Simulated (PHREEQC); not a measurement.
0.013 g of hydrous ferric oxide (600 m²/g; 0.2 weak and 0.005 strong sites per Fe, Dzombak-Morel constants, diffuse double layer) in 1 kg of water with 0.005 mol/kgw of an inert sodium salt and 3.6e-05 mol CaCl2 and 3.1e-07 mol PbCl2, at 25 °C; the pH is set by adding NaOH or the inert anion's acid. O2 is buffered at 0.21 atm. No CO2 enters from the air. Precipitation was switched off in this run.

Base run: PHREEQC, ion-association model, wateq4f.dat. Each further column changes one thing. The table gives Ca sorbed (%).

| pH | base | no electrostatic term (-no_edl) | background salt from 0.005 to 0.0005 mol/kgw | oxide from 0.013 to 0.065 g/kgw | 1.2e-05 mol/kgw NaH2PO4 added |
|---|---|---|---|---|---|
| 3 | 0.0 | 0.0 | 0.0 | 0.0 | 0.0 |
| 3.67 | 0.0 | 0.0 | 0.0 | 0.0 | 0.0 |
| 4.33 | 0.0 | 0.0 | 0.0 | 0.0 | 0.0 |
| 5 | 0.0 | 0.0 | 0.0 | 0.0 | 0.0 |
| 5.67 | 0.0 | 0.1 | 0.0 | 0.0 | 0.0 |
| 6.33 | 0.0 | 0.2 | 0.0 | 0.0 | 0.0 |
| 7 | 0.0 | 0.5 | 0.0 | 0.1 | 0.4 |
| 7.67 | 0.3 | 0.8 | 0.3 | 2.0 | 1.1 |
| 8.33 | 1.6 | 1.2 | 1.8 | 10.1 | 2.4 |
| 9 | 8.5 | 2.0 | 9.6 | 36.9 | 10.1 |
| 9.67 | 23.8 | 2.4 | 25.2 | 81.1 | 24.4 |
| 10.33 | 34.2 | 2.5 | 35.2 | 98.0 | 34.0 |
| 11 | 37.9 | 2.4 | 38.6 | 99.8 | 37.6 |

The oxide is taken as insoluble; below pH 4 it would dissolve. In at least one series the solution becomes supersaturated in solids that the run did not let form, among them Hydroxyapatite. H3PO4, which wateq4f.dat lacks, is added to it with the constant of phreeqc.dat. The database has no phosphate complexes of Pb.
